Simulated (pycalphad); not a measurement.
CALPHAD calculation (pycalphad, COST 507 light-alloy database (1999)), 1 atm. These are 1990s assessments: newer ones move some temperatures and phases. Kinetics are ignored, which matters at the lower temperatures.

### Question
Which phases does C-79 at.% Hf hold at 834 °C, with what compositions and amounts?

### Answer
FCC_A1 with 62.9 at.% Hf and HCP_A3 with 96.6 at.% Hf. The lever rule gives (79 − 62.9)/(96.6 − 62.9) = 0.48 of HCP_A3 and 0.52 of FCC_A1.

### Question
Which phases does C-20 at.% Hf hold at 1440 °C, with what compositions and amounts?

### Answer
GRAPHITE with none at.% Hf and FCC_A1 with 50.2 at.% Hf. The lever rule gives (20 − 0.0)/(50.2 − 0.0) = 0.40 of FCC_A1 and 0.60 of GRAPHITE.

### Question
Which phases does C-74 at.% Hf hold at 1860 °C, with what compositions and amounts?

### Answer
FCC_A1 with 65.0 at.% Hf and HCP_A3 with 91.9 at.% Hf. The lever rule gives (74 − 65.0)/(91.9 − 65.0) = 0.34 of HCP_A3 and 0.66 of FCC_A1.

### Question
Which phases does C-78 at.% Hf hold at 2607 °C, with what compositions and amounts?

### Answer
FCC_A1 with 65.5 at.% Hf and LIQUID with 92.3 at.% Hf. The lever rule gives (78 − 65.5)/(92.3 − 65.5) = 0.47 of LIQUID and 0.53 of FCC_A1.

FCC_A1 is fcc; HCP_A3 is hcp. An entry "none" or "no" means that the model of the phase leaves that element out. The fcc model also describes the rock-salt carbide or nitride (TiC, TiN, HfC).
